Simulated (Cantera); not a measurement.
## Premixed flame

A freely propagating, adiabatic, planar premixed flame of 8.26 % C2H6, 19.3 % O2, 72.5 % N2, equivalence ratio 1.5, unburnt at 650 K and 1.00 bar; mixture-averaged transport, grid criteria slope 0.08 and curve 0.16, no radiation.

Detailed kinetics in Cantera: GRI-Mech 3.0 (53 species, 325 reactions). Burning velocities carry a grid error of a few per cent, more on coarse grids.

| z (mm) | T (K) | u (m/s) | x C2H6 | x O2 | x CH4 | x CH2O | x H2O2 | x O |
|---|---|---|---|---|---|---|---|---|
| -1.17 | 650 | 1.02 | 0.0823 | 0.192 | 4.32e-6 | 5.36e-7 | 2.29e-7 | <1e-8 |
| -0.777 | 654 | 1.03 | 0.0818 | 0.190 | 3.47e-5 | 6.39e-6 | 2.09e-6 | <1e-8 |
| -0.583 | 666 | 1.05 | 0.0809 | 0.188 | 0.000141 | 3.60e-5 | 9.27e-6 | <1e-8 |
| -0.389 | 742 | 1.19 | 0.0772 | 0.178 | 0.000755 | 0.000304 | 5.25e-5 | <1e-8 |
| -0.194 | 1129 | 1.89 | 0.0511 | 0.134 | 0.00405 | 0.00222 | 0.000149 | 2.06e-6 |
| -0.0971 | 1498 | 2.60 | 0.0198 | 0.0883 | 0.00697 | 0.00225 | 4.06e-5 | 3.74e-5 |
| 0 | 1837 | 3.27 | 0.00141 | 0.0422 | 0.00546 | 0.000697 | 2.13e-6 | 0.000214 |
| 0.0971 | 2024 | 3.63 | 1.59e-5 | 0.0157 | 0.00174 | 0.000179 | 4.02e-7 | 0.000312 |
| 0.194 | 2099 | 3.76 | 4.76e-7 | 0.00544 | 0.000470 | 5.86e-5 | 1.04e-7 | 0.000265 |
| 0.389 | 2140 | 3.83 | <1e-8 | 0.000771 | 5.73e-5 | 8.43e-6 | 2.75e-8 | 0.000180 |
| 0.777 | 2155 | 3.85 | <1e-8 | 0.000138 | 3.42e-6 | 4.88e-7 | 1.65e-8 | 0.000135 |
| 1.55 | 2166 | 3.86 | <1e-8 | 9.06e-5 | 6.81e-8 | 1.06e-8 | 1.27e-8 | 9.86e-5 |
| 3.11 | 2178 | 3.88 | <1e-8 | 5.67e-5 | <1e-8 | <1e-8 | <1e-8 | 6.18e-5 |
x: mole fraction of selected species; z is measured from the peak of heat release.

```json
{
 "laminar_burning_velocity": "101 cm/s",
 "thermal_thickness": "0.389 mm",
 "peak x(CH4)": "0.00725",
 "peak x(CH2O)": "0.00259",
 "peak x(H2O2)": "0.000153",
 "peak x(O)": "0.000312"
}
```
